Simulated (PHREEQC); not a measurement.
Part of a PHREEQC output (ion-association model, wateq4f.dat) (species under 1e-09 mol/kgw left out):

```
Initial solution 1.

-----------------------------Solution composition------------------------------

	Elements           Molality       Moles

	As(5)             2.800e-04   2.800e-04
	C(4)              1.100e-02   1.100e-02
	Na                2.200e-02   2.200e-02
	Ni                2.000e-02   2.000e-02
	S(6)              2.000e-02   2.000e-02

----------------------------Description of solution----------------------------

                                       pH  =   7.593      Charge balance
                                       pe  =   4.000
                        Activity of water  =   0.999
                 Ionic strength (mol/kgw)  =   5.496e-02
                       Mass of water (kg)  =   1.000e+00
                 Total alkalinity (eq/kg)  =   2.172e-02
                       Total CO2 (mol/kg)  =   1.100e-02
                       Temperature (°C)  =  25.00
                  Electrical balance (eq)  =   8.915e-11
 Percent error, 100*(Cat-|An|)/(Cat+|An|)  =   0.00
                               Iterations  =   9
                                  Total H  = 1.110133e+02
                                  Total O  = 5.562034e+01

----------------------------Distribution of species----------------------------

                                               Log       Log       Log    mole V
   Species          Molality    Activity  Molality  Activity     Gamma  cm³/mol

   OH-             4.865e-07   3.917e-07    -6.313    -6.407    -0.094     (0)
   H+              3.004e-08   2.553e-08    -7.522    -7.593    -0.071      0.00
   H2O             5.551e+01   9.990e-01     1.744    -0.000     0.000     18.07
As(5)         2.800e-04
   HAsO4-2         2.332e-04   1.033e-04    -3.632    -3.986    -0.354     (0)
   H2AsO4-         4.672e-05   3.811e-05    -4.330    -4.419    -0.088     (0)
   AsO4-3          5.661e-08   9.054e-09    -7.247    -8.043    -0.796     (0)
C(4)          1.100e-02
   NiCO3           1.044e-02   1.057e-02    -1.981    -1.976     0.005     (0)
   HCO3-           3.635e-04   2.993e-04    -3.440    -3.524    -0.084     (0)
   NiHCO3+         1.314e-04   1.072e-04    -3.881    -3.970    -0.088     (0)
   Ni(CO3)2-2      2.280e-05   1.010e-05    -4.642    -4.996    -0.354     (0)
   CO2             1.698e-05   1.720e-05    -4.770    -4.765     0.005     (0)
   NaHCO3          2.888e-06   2.925e-06    -5.539    -5.534     0.005     (0)
   CO3-2           1.196e-06   5.496e-07    -5.922    -6.260    -0.338     (0)
   NaCO3-          2.161e-07   1.779e-07    -6.665    -6.750    -0.084     (0)
Na            2.200e-02
   Na+             2.125e-02   1.738e-02    -1.673    -1.760    -0.087     (0)
   NaSO4-          7.472e-04   6.152e-04    -3.127    -3.211    -0.084     (0)
   NaHCO3          2.888e-06   2.925e-06    -5.539    -5.534     0.005     (0)
   NaCO3-          2.161e-07   1.779e-07    -6.665    -6.750    -0.084     (0)
Ni            2.000e-02
   NiCO3           1.044e-02   1.057e-02    -1.981    -1.976     0.005     (0)
   Ni+2            5.859e-03   2.594e-03    -2.232    -2.586    -0.354     (0)
   NiSO4           3.528e-03   3.573e-03    -2.453    -2.447     0.005     (0)
   NiHCO3+         1.314e-04   1.072e-04    -3.881    -3.970    -0.088     (0)
   Ni(CO3)2-2      2.280e-05   1.010e-05    -4.642    -4.996    -0.354     (0)
   NiOH+           1.718e-05   1.401e-05    -4.765    -4.854    -0.088     (0)
   Ni(SO4)2-2      3.060e-06   1.355e-06    -5.514    -5.868    -0.354     (0)
   Ni(OH)2         3.921e-07   3.971e-07    -6.407    -6.401     0.005     (0)
S(6)          2.000e-02
   SO4-2           1.572e-02   7.062e-03    -1.804    -2.151    -0.347     (0)
   NiSO4           3.528e-03   3.573e-03    -2.453    -2.447     0.005     (0)
   NaSO4-          7.472e-04   6.152e-04    -3.127    -3.211    -0.084     (0)
   Ni(SO4)2-2      3.060e-06   1.355e-06    -5.514    -5.868    -0.354     (0)
   HSO4-           2.151e-08   1.753e-08    -7.667    -7.756    -0.089     (0)

------------------------------Saturation indices-------------------------------

  Phase               SI** log IAP   log K(298 K,   1 atm)

  As2O5(cr)       -27.65    -19.42    8.23  As2O5
  Bunsenite         0.15     12.60   12.45  NiO
  CO2(g)           -3.30     -4.76   -1.47  CO2
  H2(g)           -23.19    -26.34   -3.15  H2
  H2O(g)           -1.51     -0.00    1.51  H2O
  Mirabilite       -4.56     -5.68   -1.11  Na2SO4:10H2O
  Morenosite       -2.38     -4.74   -2.36  NiSO4:7H2O
  Nahcolite        -4.74     -5.28   -0.55  NaHCO3
  Natron           -8.47     -9.78   -1.31  Na2CO3:10H2O
  Ni(OH)2           1.80     12.60   10.80  Ni(OH)2
  Ni3(AsO4)2:8H2O   1.66    -23.85  -25.51  Ni3(AsO4)2:8H2O
  Ni4(OH)6SO4       1.06     33.06   32.00  Ni4(OH)6SO4
  O2(g)           -36.82    -39.71   -2.89  O2
  Retgersite       -2.70     -4.74   -2.04  NiSO4:6H2O
  Thenardite       -5.49     -5.67   -0.18  Na2SO4
  Thermonatrite    -9.91     -9.78    0.12  Na2CO3:H2O
  Trona           -14.27    -15.06   -0.80  NaHCO3:Na2CO3:2H2O

**For a gas, SI = log10(fugacity). Fugacity = pressure * phi / 1 atm.
  For ideal gases, phi = 1.
```

What share of the Na does its main species hold, and what mean charge does dissolved Na carry?

Na+ holds 97 % of the Na; over all its species the charge per Na is 0.93.

This is a speciation only: nothing precipitates in the calculation. Examples of supersaturated solids here: Ni(OH)2, Ni4(OH)6SO4. Others may be too. Complexes and solids missing from the database can't appear. The database has no arsenate complexes of Ni. The database's nickel carbonate constants are estimates that later reviews lower a good deal. Rows of some solids may be left out of the saturation table. The pe isn't typed and stays at its default of 4, so the indices of metals, sulfur and redox gases mean little.
